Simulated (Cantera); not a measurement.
An adiabatic, constant-pressure homogeneous reactor starts with C₂H₄ : O₂ : N₂ = 1 : 1.3 : 4.9 (molar parts), at 1400 K and 680000 Pa.

Cantera simulation using GRI-Mech 3.0 (53 species, 325 reactions); the numbers are that mechanism's predictions, not measurements. GRI-Mech 3.0 was tuned for natural gas; its chemistry of ethylene as a main component is partial and can be far from experiment.

Problem. Predict: time of steepest temperature rise; temperature at 0.400 s; equilibrium temperature; x(O₂) at 0.400 s; x(CH₄) at 0.400 s; x(OH) at 0.400 s; x(CH₂O) at 0.400 s.

Solution. 
| Property | Result |
|---|---|
| time of steepest temperature rise | 15.5 µs |
| temperature at 0.400 s | 2628 K |
| equilibrium temperature | 2628 K |
| x(O₂) at 0.400 s | 1.96e-6 (gas-phase equilibrium 1.96e-6) |
| x(CH₄) at 0.400 s | 1.56e-9 (gas-phase equilibrium 1.73e-9) |
| x(OH) at 0.400 s | 0.000541 (gas-phase equilibrium 0.000541) |
| x(CH₂O) at 0.400 s | 9.56e-8 (gas-phase equilibrium 9.56e-8) |
